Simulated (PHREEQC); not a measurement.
0.032 mol of Quartz (SiO2) reacts with 1 kg of water at 25 °C by the database's rate law, with 6.6 m² per mol, salt factor 1. Oxygen alone is held at its pressure in air (log pO2 = -0.68). The system is closed to CO2. Nothing may precipitate in this run.

Base run: PHREEQC, ion-association model, phreeqc.dat. Each further column changes one thing. The table gives dissolved Si (mol/kgw).

| time (s) | base | surface area ten times larger | temperature from 25 to 40 °C |
|---|---|---|---|
| 125000 | 5.36e-10 | 5.36e-9 | 3.05e-9 |
| 375000 | 1.61e-9 | 1.61e-8 | 9.16e-9 |
| 500000 | 2.15e-9 | 2.15e-8 | 1.22e-8 |
| 625000 | 2.68e-9 | 2.68e-8 | 1.53e-8 |
| 875000 | 3.76e-9 | 3.75e-8 | 2.14e-8 |
| 1120000 | 4.83e-9 | 4.83e-8 | 2.75e-8 |
| 1250000 | 5.36e-9 | 5.36e-8 | 3.05e-8 |
| 1380000 | 5.90e-9 | 5.90e-8 | 3.36e-8 |
| 1620000 | 6.97e-9 | 6.97e-8 | 3.97e-8 |
| 1880000 | 8.05e-9 | 8.04e-8 | 4.58e-8 |
| 2000000 | 8.58e-9 | 8.58e-8 | 4.88e-8 |

 At this temperature some constants are extrapolated from 25 °C, and those without enthalpy data are left unchanged.
